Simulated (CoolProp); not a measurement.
The fluid at 363.66 K and 0.401 MPa (gas) is heated at constant pressure to 374.8 K. The same conditions are run with several fluids, on thermodynamics alone (safety and materials aside).

The numbers come from the reference Helmholtz-energy equation of state of each fluid (C3F8 (R218): Lemmon 2006; CF3OCH3 (HFE-143m): Akasaka 2012; R1234ze(Z): Akasaka 2019; neopentane: Lemmon 2006; sulfur dioxide: Gao 2016) in CoolProp.

Question: Rank C3F8 (R218), CF3OCH3 (HFE-143m), R1234ze(Z), neopentane, sulfur dioxide by heat (kJ/kg), highest first.

Answer: neopentane (23.3), CF3OCH3 (HFE-143m) (12.0), R1234ze(Z) (11.3), C3F8 (R218) (10.1), sulfur dioxide (7.83)

```
fluid               final density (kg/m³)
------------------  ---------------------
C3F8 (R218)                          25.2
CF3OCH3 (HFE-143m)                   13.5
R1234ze(Z)                           15.8
neopentane                           10.0
sulfur dioxide                       8.49
```
